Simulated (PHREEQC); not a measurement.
PHREEQC input (Pitzer model, pitzer.dat):

```
SOLUTION 1
  temp 20
  units mol/kgw
  pH 7 charge
  Cl 0.45
  Li 0.45
  C(4) 1 CO2(g) -2
END
```

Output:

```
Initial solution 1.

-----------------------------Solution composition------------------------------

	Elements           Molality       Moles

	C(4)              4.125e-04   4.125e-04  Equilibrium with CO2(g)
	Cl                4.500e-01   4.500e-01
	Li                4.500e-01   4.500e-01

----------------------------Description of solution----------------------------

                                       pH  =   4.784      Charge balance
                                       pe  =   4.000
    Specific Conductance (µS/cm,  20°C)  = 33215
                        Density (g/cm³)  =   1.00920
                               Volume (L)  =   1.00981
                        Activity of water  =   0.985
                 Ionic strength (mol/kgw)  =   4.500e-01
                       Mass of water (kg)  =   1.000e+00
                 Total alkalinity (eq/kg)  =   2.423e-16
                       Total CO2 (mol/kg)  =   4.125e-04
                       Temperature (°C)  =  20.00
                  Electrical balance (eq)  =  -3.289e-12
 Percent error, 100*(Cat-|An|)/(Cat+|An|)  =  -0.00
                               Iterations  =  19
                         Gamma iterations  =   4
                      Osmotic coefficient  =   0.95997
                         Density of water  =   0.99820
                                  Total H  = 1.110125e+02
                                  Total O  = 5.550706e+01

----------------------------Distribution of species----------------------------

                                                    MacInnes  MacInnes
                                MacInnes       Log       Log       Log    mole V
   Species          Molality    Activity  Molality  Activity     Gamma  cm³/mol

   H+              1.907e-05   1.644e-05    -4.720    -4.784    -0.064      0.00
   OH-             7.871e-10   4.100e-10    -9.104    -9.387    -0.283     -3.26
   H2O             5.551e+01   9.845e-01     1.744    -0.007     0.000     18.05
C(4)          4.125e-04
   CO2             3.934e-04   3.916e-04    -3.405    -3.407    -0.002     34.19
   HCO3-           1.906e-05   9.972e-06    -4.720    -5.001    -0.281     25.71
   CO3-2           3.547e-10   2.494e-11    -9.450   -10.603    -1.153     -1.70
Cl            4.500e-01
   Cl-             4.500e-01   2.954e-01    -0.347    -0.530    -0.183     18.47
Li            4.500e-01
   Li+             4.500e-01   3.799e-01    -0.347    -0.420    -0.074     -0.72

------------------------------Saturation indices-------------------------------

  Phase               SI** log IAP   log K(293 K,   1 atm)

  CO2(g)           -2.00     -3.41   -1.41  CO2	 Pressure   0.0 atm, phi 1.000
  H2O(g)           -1.64     -0.01    1.63  H2O

**For a gas, SI = log10(fugacity). Fugacity = pressure * phi / 1 atm.
  For ideal gases, phi = 1.
```

This is a speciation only: nothing precipitates in the calculation. Rows of some solids may be left out of the saturation table. The pe isn't typed and stays at its default of 4, so the indices of metals, sulfur and redox gases mean little.
